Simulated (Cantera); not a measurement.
A perfectly stirred reactor is fed with 3.50 % C2H6, 15.9 % O2, 80.6 % N2, at 3.30 bar; it is adiabatic with a 473 K inlet, and is followed from long to short residence time, starting on the burning branch (τ in s: 0.037, 0.015, 0.0061, 0.0025, 0.00099, 0.0004, 0.00016, 6.5e-05, 2.6e-05, 1.1e-05, 4.2e-06).

Computed with Cantera and GRI-Mech 3.0 (53 species, 325 reactions).

x: mole fraction; the columns are a selection and need not sum to one.

| τ (s) | T (K) | x C2H6 | x O2 | x C2H | x C2H4 | x CH2O |
|---|---|---|---|---|---|---|
| 0.037 | 1837 | 1.39e-6 | 0.0362 | 4.22e-9 | 4.44e-6 | 5.37e-7 |
| 0.015 | 1831 | ___ | 0.0364 | ___ | ___ | ___ |
| 0.0061 | 1822 | 5.03e-6 | 0.0367 | 1.24e-8 | 1.34e-5 | 1.98e-6 |
| 0.0025 | 1807 | 9.44e-6 | 0.0373 | 1.85e-8 | 2.12e-5 | 4.15e-6 |
| 0.00099 | 1782 | 1.86e-5 | 0.0385 | 2.49e-8 | 3.23e-5 | 9.41e-6 |
| 0.00040 | 1743 | 3.89e-5 | 0.0406 | 2.99e-8 | 4.87e-5 | 2.18e-5 |
| 0.00016 | 1672 | ___ | ___ | ___ | ___ | ___ |
| 6.5e-5 | 473 | 0.0350 | 0.159 | <1e-12 | <1e-12 | <1e-12 |
| 2.6e-5 | 473 | 0.0350 | 0.159 | <1e-12 | <1e-12 | <1e-12 |
| 1.1e-5 | 473 | 0.0350 | 0.159 | <1e-12 | <1e-12 | <1e-12 |
| 4.2e-6 | 473 | 0.0350 | 0.159 | <1e-12 | <1e-12 | <1e-12 |

**Question.** Complete the blanks.

**Answer.** 
- 0.015, x C2H6: 2.67e-6
- 0.015, x C2H: 7.54e-9
- 0.015, x C2H4: 7.95e-6
- 0.015, x CH2O: 1.00e-6
- 0.00016, x C2H6: 0.000103
- 0.00016, x O2: 0.0453
- 0.00016, x C2H: 3.28e-8
- 0.00016, x C2H4: 9.13e-5
- 0.00016, x CH2O: 5.90e-5
